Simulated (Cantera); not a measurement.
Cantera with NASA thermochemical tables; ideal gases at 1 bar, condensed phases pure. Values are per mole of reaction as written; species without (g) are pure solids or liquids, kept so even where they would boil at 1 bar. TiC: taken at fixed stoichiometry.

8 HCl(g) + 3 TiC → Ti + C₃H₈(g) + 2 TiCl₄

| T (K) | ΔH° (kJ) | ΔS° (J/K) | ΔG° (kJ) | log10 K |
|---|---|---|---|---|
| 400 | -416.6 | -745.8 | -118.3 | 15.45 |
| 410 | ? | ? | ? | ? |
| 420 | -415.5 | -743.0 | -103.4 | 12.86 |
| 430 | -414.9 | -741.6 | -96.0 | 11.66 |
| 440 | -414.3 | -740.3 | -88.6 | 10.52 |
| 450 | -413.7 | -738.9 | -81.2 | 9.42 |
| 460 | ? | ? | ? | ? |
| 470 | -412.5 | -736.3 | -66.4 | 7.38 |
| 480 | -411.9 | -735.0 | -59.1 | 6.43 |
| 490 | -411.2 | -733.7 | -51.7 | 5.52 |

### Question
Fill in the missing entries.

### Answer

- 410, ΔH° (kJ): -416.1
- 410, ΔS° (J/K): -744.4
- 410, ΔG° (kJ): -110.9
- 410, log10 K: 14.12
- 460, ΔH° (kJ): -413.1
- 460, ΔS° (J/K): -737.6
- 460, ΔG° (kJ): -73.8
- 460, log10 K: 8.38
